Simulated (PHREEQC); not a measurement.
PHREEQC input (ion-association model, phreeqc.dat):

```
SOLUTION 1
  temp 25
  units mmol/kgw
  pH 7 charge
  N(5) 0.62
  Na 0.62
END
```

Output (species under 1e-10 mol/kgw left out):

```
Initial solution 1.

-----------------------------Solution composition------------------------------

	Elements           Molality       Moles

	N(5)              6.200e-04   6.200e-04
	Na                6.200e-04   6.200e-04

----------------------------Description of solution----------------------------

                                       pH  =   6.997      Charge balance
                                       pe  =   4.000
    Specific Conductance (µS/cm,  25°C)  = 73
                        Density (g/cm³)  =   0.99708
                               Volume (L)  =   1.00298
                        Activity of water  =   1.000
                 Ionic strength (mol/kgw)  =   6.201e-04
                       Mass of water (kg)  =   1.000e+00
                 Total alkalinity (eq/kg)  =   4.690e-20
                       Temperature (°C)  =  25.00
                  Electrical balance (eq)  =  -3.213e-18
 Percent error, 100*(Cat-|An|)/(Cat+|An|)  =  -0.00
                               Iterations  =   3
                                  Total H  = 1.110124e+02
                                  Total O  = 5.550808e+01

----------------------------Distribution of species----------------------------

                                               Log       Log       Log    mole V
   Species          Molality    Activity  Molality  Activity     Gamma  cm³/mol

   OH-             1.034e-07   1.005e-07    -6.985    -6.998    -0.012     -4.11
   H+              1.034e-07   1.007e-07    -6.985    -6.997    -0.012      0.00
   H2O             5.551e+01   1.000e+00     1.744    -0.000     0.000     18.07
N(5)          6.200e-04
   NO3-            6.200e-04   6.026e-04    -3.208    -3.220    -0.012     29.48
Na            6.200e-04
   Na+             6.200e-04   6.028e-04    -3.208    -3.220    -0.012     -1.49

------------------------------Saturation indices-------------------------------

  Phase               SI** log IAP   log K(298 K,   1 atm)

  H2(g)           -22.04    -25.14   -3.10  H2
  H2O(g)           -1.50     -0.00    1.50  H2O
  O2(g)           -39.20    -42.09   -2.89  O2

**For a gas, SI = log10(fugacity). Fugacity = pressure * phi / 1 atm.
  For ideal gases, phi = 1.
```

No solid was allowed to form. Complexes and solids missing from the database can't appear. Rows of some solids may be left out of the saturation table. The pe isn't typed and stays at its default of 4, so the indices of metals, sulfur and redox gases mean little.
